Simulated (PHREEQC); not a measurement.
Model water analysis in mmol/kgw, 65 °C, pH 3.36, pe 8.4:

| constituent | mmol/kgw |
|---|---|
| Na | 1.81 |
| K | 0.0543 |
| Ca | 6.73 |
| Mg | 1.77 |
| Cl | 1.7 |
| S(6) | 8.89 |
| Cu(2) | 0.563 |
| Si | 0.00443 |
| F | 0.0965 |
| Al | 0.376 |
| Sr | 0.191 |
| Pb | 0.0946 |

Valence states are taken as typed.

Computed with PHREEQC (ion-association model, wateq4f.dat).

Q: Give the saturation index SI = log(IAP/K) of Quartz (SiO2), Gypsum (CaSO4:2H2O), SiO2(a) (SiO2), Al(OH)3(a) (Al(OH)3), Matlockite (PbClF), Boehmite (AlOOH), Tenorite (CuO), before anything precipitates. Which could form?

A: Quartz -1.89; Gypsum -0.48; SiO2(a) -2.93; Al(OH)3(a) -3.30; Matlockite -5.28; Boehmite -0.94; Tenorite -3.24. All of them are undersaturated. (pH 3.36.)

At this temperature some constants are extrapolated from 25 °C, and those without enthalpy data are left unchanged. SiF6-2 is the database's only silicon fluoride. Fluoro complexes past AlF4- and FeF3 are missing from the database.
